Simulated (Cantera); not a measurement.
Cantera run, input and output.

```python
import numpy as np
import cantera as ct

gas = ct.Solution("gri30.yaml")
gas.TPX = 1798, 1000000, {'CH4': 1, 'O2': 0.87, 'N2': 3.27}
reactor = ct.IdealGasConstPressureReactor(gas, energy="on", clone=False)
net = ct.ReactorNet([reactor])
net.rtol, net.atol = 1e-08, 1e-16
show = ['CH4', 'O2', 'H2O2', 'CH2CO', 'C2H6']
times = np.geomspace(6e-06, 0.3, 16)

steps = ct.SolutionArray(gas, extra=["t"])
rows = []
print(f"{'t/s':>10s}{'T/K':>9s}{'P/Pa':>11s}" + "".join(f"{s:>11s}" for s in show))
for t in times:
    while net.time < t:
        t_next = net.step()
        steps.append(gas.state, t=t_next)
    rows.append([np.interp(t, steps.t, y) for y in (steps.T, steps.P, *steps(*show).X.T)])
    print(f"{t:10.3e}{rows[-1][0]:9.1f}{rows[-1][1]:11.4g}" + "".join(f"{x:11.3e}" for x in rows[-1][2:]))
rate = np.gradient(steps.T, steps.t)
print("integrator steps:", len(steps.t))
if steps.T.max() > steps.T[0] + 200:
    print(f"time of steepest temperature rise: {steps.t[rate.argmax()]:.4e} s")
gas.TPX = 1798, 1000000, {'CH4': 1, 'O2': 0.87, 'N2': 3.27}
gas.equilibrate("HP")
print(f"equilibrium (HP): T = {gas.T:.1f} K  " + "  ".join(f"{s} {gas[s].X[0]:.3e}" for s in show))
```

It prints:

```
       t/s      T/K       P/Pa        CH4         O2       H2O2      CH2CO       C2H6
 6.000e-06   1800.4      1e+06  1.909e-01  1.677e-01  2.993e-06  1.069e-06  4.705e-04
 1.234e-05   1831.4      1e+06  1.781e-01  1.606e-01  9.843e-06  4.390e-05  2.090e-03
 2.539e-05   2680.7      1e+06  2.390e-03  2.759e-05  1.409e-08  7.367e-05  9.094e-07
 5.223e-05   2657.3      1e+06  4.219e-04  3.433e-06  5.819e-09  4.897e-06  2.464e-08
 1.075e-04   2650.3      1e+06  2.249e-06  3.498e-06  5.887e-09  1.737e-08  8.154e-13
 2.210e-04   2650.3      1e+06  2.822e-09  3.592e-06  6.025e-09  6.918e-12  1.734e-18
 4.547e-04   2651.2      1e+06  2.397e-09  3.629e-06  6.072e-09  5.808e-12  1.113e-18
 9.354e-04   2651.8      1e+06  2.300e-09  3.652e-06  6.100e-09  5.565e-12  1.033e-18
 1.924e-03   2652.0      1e+06  2.273e-09  3.661e-06  6.111e-09  5.498e-12  1.012e-18
 3.959e-03   2652.0      1e+06  2.270e-09  3.662e-06  6.112e-09  5.490e-12  1.009e-18
 8.143e-03   2652.0      1e+06  2.270e-09  3.662e-06  6.112e-09  5.490e-12  1.009e-18
 1.675e-02   2652.0      1e+06  2.270e-09  3.662e-06  6.112e-09  5.490e-12  1.009e-18
 3.446e-02   2652.0      1e+06  2.270e-09  3.662e-06  6.112e-09  5.490e-12  1.009e-18
 7.089e-02   2652.0      1e+06  2.270e-09  3.662e-06  6.112e-09  5.490e-12  1.009e-18
 1.458e-01   2652.0      1e+06  2.270e-09  3.662e-06  6.112e-09  5.490e-12  1.009e-18
 3.000e-01   2652.0      1e+06  2.270e-09  3.662e-06  6.112e-09  5.490e-12  1.009e-18
integrator steps: 1711
time of steepest temperature rise: 2.1348e-05 s
equilibrium (HP): T = 2652.0 K  CH4 2.549e-09  O2 3.662e-06  H2O2 6.112e-09  CH2CO 6.110e-12  C2H6 1.238e-18
```

Detailed kinetics in Cantera: GRI-Mech 3.0 (53 species, 325 reactions).
